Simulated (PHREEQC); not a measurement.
PHREEQC input (ion-association model, wateq4f.dat):

```
SOLUTION 1
  temp 65
  units mol/kgw
  pH 7 charge
  S(6) 0.0187
  Zn 0.0017
  Cl 0.055
  Na 0.055
END
```

Output (species under 1e-12 mol/kgw left out):

```
Initial solution 1.

-----------------------------Solution composition------------------------------

	Elements           Molality       Moles

	Cl                5.500e-02   5.500e-02
	Na                5.500e-02   5.500e-02
	S(6)              1.870e-02   1.870e-02
	Zn                1.700e-03   1.700e-03

----------------------------Description of solution----------------------------

                                       pH  =   1.748      Charge balance
                                       pe  =   4.000
                        Activity of water  =   0.997
                 Ionic strength (mol/kgw)  =   8.524e-02
                       Mass of water (kg)  =   1.000e+00
                 Total alkalinity (eq/kg)  =  -3.400e-02
                       Temperature (°C)  =  65.00
                  Electrical balance (eq)  =  -5.021e-12
 Percent error, 100*(Cat-|An|)/(Cat+|An|)  =  -0.00
                               Iterations  =   9
                                  Total H  = 1.110464e+02
                                  Total O  = 5.558102e+01

----------------------------Distribution of species----------------------------

                                               Log       Log       Log    mole V
   Species          Molality    Activity  Molality  Activity     Gamma  cm³/mol

   H+              2.177e-02   1.788e-02    -1.662    -1.748    -0.086      0.00
   OH-             8.853e-12   6.716e-12   -11.053   -11.173    -0.120     (0)
   H2O             5.551e+01   9.974e-01     1.744    -0.001     0.000     18.37
Cl            5.500e-02
   Cl-             5.467e-02   4.160e-02    -1.262    -1.381    -0.119     (0)
   ZnCl+           3.020e-04   2.313e-04    -3.520    -3.636    -0.116     (0)
   ZnCl2           1.138e-05   1.161e-05    -4.944    -4.935     0.009     (0)
   ZnCl3-          8.740e-07   6.694e-07    -6.059    -6.174    -0.116     (0)
   ZnCl4-2         4.998e-08   1.846e-08    -7.301    -7.734    -0.433     (0)
   ZnOHCl          3.287e-11   3.352e-11   -10.483   -10.475     0.009     (0)
Na            5.500e-02
   Na+             5.432e-02   4.222e-02    -1.265    -1.374    -0.109     (0)
   NaSO4-          6.807e-04   5.341e-04    -3.167    -3.272    -0.105     (0)
S(6)          1.870e-02
   HSO4-           1.223e-02   9.451e-03    -1.913    -2.025    -0.112     (0)
   SO4-2           5.508e-03   2.018e-03    -2.259    -2.695    -0.436     (0)
   NaSO4-          6.807e-04   5.341e-04    -3.167    -3.272    -0.105     (0)
   ZnSO4           2.654e-04   2.707e-04    -3.576    -3.567     0.009     (0)
   Zn(SO4)2-2      9.374e-06   3.385e-06    -5.028    -5.471    -0.442     (0)
Zn            1.700e-03
   Zn+2            1.111e-03   4.362e-04    -2.954    -3.360    -0.406     (0)
   ZnCl+           3.020e-04   2.313e-04    -3.520    -3.636    -0.116     (0)
   ZnSO4           2.654e-04   2.707e-04    -3.576    -3.567     0.009     (0)
   ZnCl2           1.138e-05   1.161e-05    -4.944    -4.935     0.009     (0)
   Zn(SO4)2-2      9.374e-06   3.385e-06    -5.028    -5.471    -0.442     (0)
   ZnCl3-          8.740e-07   6.694e-07    -6.059    -6.174    -0.116     (0)
   ZnCl4-2         4.998e-08   1.846e-08    -7.301    -7.734    -0.433     (0)
   ZnOH+           4.997e-10   3.874e-10    -9.301    -9.412    -0.111     (0)
   ZnOHCl          3.287e-11   3.352e-11   -10.483   -10.475     0.009     (0)

------------------------------Saturation indices-------------------------------

  Phase               SI** log IAP   log K(338 K,   1 atm)

  Bianchite        -4.28     -6.06   -1.78  ZnSO4:6H2O
  Goslarite        -4.39     -6.06   -1.67  ZnSO4:7H2O
  H2(g)           -11.50    -14.80   -3.30  H2
  H2O(g)           -0.60     -0.00    0.60  H2O
  Halite           -4.42     -2.76    1.66  NaCl
  Mirabilite       -5.99     -5.46    0.53  Na2SO4:10H2O
  O2(g)           -48.33    -51.40   -3.08  O2
  Thenardite       -5.22     -5.44   -0.23  Na2SO4
  Zincite(c)       -9.11      0.13    9.24  ZnO
  Zincosite        -7.40     -6.06    1.35  ZnSO4
  Zn(OH)2-a       -12.32      0.13   12.45  Zn(OH)2
  Zn(OH)2-b       -11.62      0.13   11.75  Zn(OH)2
  Zn(OH)2-c       -12.07      0.13   12.20  Zn(OH)2
  Zn(OH)2-e       -11.37      0.13   11.50  Zn(OH)2
  Zn(OH)2-g       -11.58      0.13   11.71  Zn(OH)2
  Zn2(OH)2SO4     -13.42     -5.92    7.50  Zn2(OH)2SO4
  Zn2(OH)3Cl      -18.06     -2.86   15.20  Zn2(OH)3Cl
  Zn3O(SO4)2      -25.62    -11.98   13.64  ZnO:2ZnSO4
  Zn4(OH)6SO4     -34.06     -5.66   28.40  Zn4(OH)6SO4
  Zn5(OH)8Cl2     -44.09     -5.59   38.50  Zn5(OH)8Cl2
  ZnCl2           -11.64     -6.12    5.51  ZnCl2
  ZnMetal         -33.93    -11.36   22.57  Zn
  ZnO(a)          -11.18      0.13   11.31  ZnO
  ZnSO4:H2O        -4.56     -6.06   -1.49  ZnSO4:H2O

**For a gas, SI = log10(fugacity). Fugacity = pressure * phi / 1 atm.
  For ideal gases, phi = 1.
```

This is a speciation only: nothing precipitates in the calculation. At this temperature some constants are extrapolated from 25 °C, and those without enthalpy data are left unchanged. Rows of some solids may be left out of the saturation table. The pe isn't typed and stays at its default of 4, so the indices of metals, sulfur and redox gases mean little. Solids whose constants lack an enthalpy keep their 25 °C log K in the table.
